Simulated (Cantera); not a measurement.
Cantera run, input and output.

```python
import numpy as np
import cantera as ct

gas = ct.Solution("gri30.yaml")
gas.TPX = 348, 500000, {'C2H4': 1, 'O2': 4.35, 'N2': 18.7, 'H2': 2.4}
flame = ct.FreeFlame(gas, width=0.013)
flame.set_refine_criteria(ratio=3, slope=0.08, curve=0.16)
flame.transport_model = "mixture-averaged"
flame.solve(loglevel=0, auto=True)
z, T = flame.grid, flame.T
thick = (T[-1] - T[0]) / np.gradient(T, z).max()
show = ['C2H4', 'O2', 'H2O', 'OH', 'CO2', 'N2O']
print(f"laminar burning velocity  {flame.velocity[0] * 100:.3f} cm/s")
print(f"burnt temperature         {T[-1]:.1f} K")
print(f"thermal thickness         {thick * 1e3:.4f} mm")
print(f"grid points               {len(z)}")
z0 = z[flame.heat_release_rate.argmax()]
print(f"{'z/mm':>9s}{'T/K':>9s}{'u/(m/s)':>9s}" + "".join(f"{s:>11s}" for s in show))
rows = []
for k in (-3, -2, -1.5, -1, -0.5, -0.25, 0, 0.25, 0.5, 1, 2, 4, 8):
    zz = z0 + k * thick
    rows.append([k * thick, np.interp(zz, z, T), np.interp(zz, z, flame.velocity),
                 *(np.interp(zz, z, flame.X[gas.species_index(s)]) for s in show)])
    print(f"{rows[-1][0] * 1e3:9.3f}{rows[-1][1]:9.1f}{rows[-1][2]:9.3f}" + "".join(f"{x:11.3e}" for x in rows[-1][3:]))
```

It prints:

```
laminar burning velocity  73.660 cm/s
burnt temperature         2301.5 K
thermal thickness         0.0687 mm
grid points               143
     z/mm      T/K  u/(m/s)       C2H4         O2        H2O         OH        CO2        N2O
   -0.206    348.0    0.736  3.783e-02  1.646e-01  2.396e-06  4.756e-15  9.327e-09  6.940e-14
   -0.137    348.7    0.736  3.791e-02  1.649e-01  4.048e-05  1.707e-12  2.750e-07  2.077e-12
   -0.103    351.6    0.740  3.804e-02  1.655e-01  2.579e-04  8.098e-11  2.781e-06  2.127e-11
   -0.069    379.5    0.792  3.817e-02  1.659e-01  2.731e-03  1.051e-08  6.053e-05  4.722e-10
   -0.034    666.0    1.375  3.334e-02  1.502e-01  2.932e-02  1.451e-05  1.833e-03  1.477e-08
   -0.017   1095.0    2.269  2.048e-02  1.174e-01  6.675e-02  2.883e-04  6.971e-03  5.861e-08
    0.000   1531.1    3.194  5.524e-03  7.591e-02  1.078e-01  1.501e-03  1.656e-02  1.611e-07
    0.017   1770.7    3.698  4.543e-04  4.709e-02  1.338e-01  4.096e-03  2.790e-02  3.107e-07
    0.034   1879.5    3.912  1.556e-05  3.343e-02  1.446e-01  6.238e-03  3.800e-02  4.358e-07
    0.069   1993.4    4.120  1.998e-08  2.419e-02  1.506e-01  7.364e-03  5.055e-02  5.321e-07
    0.137   2104.5    4.319  3.134e-13  1.864e-02  1.555e-01  6.884e-03  6.013e-02  5.597e-07
    0.275   2190.5    4.472  1.249e-18  1.483e-02  1.608e-01  5.631e-03  6.596e-02  5.653e-07
    0.550   2248.7    4.574  7.360e-25  1.211e-02  1.647e-01  4.367e-03  7.027e-02  5.232e-07
```

Cantera simulation using GRI-Mech 3.0 (53 species, 325 reactions); the numbers are that mechanism's predictions, not measurements. GRI-Mech 3.0 was tuned for natural gas; its chemistry of ethylene as a main component is partial and can be far from experiment. Burning velocities carry a grid error of a few per cent, more on coarse grids.
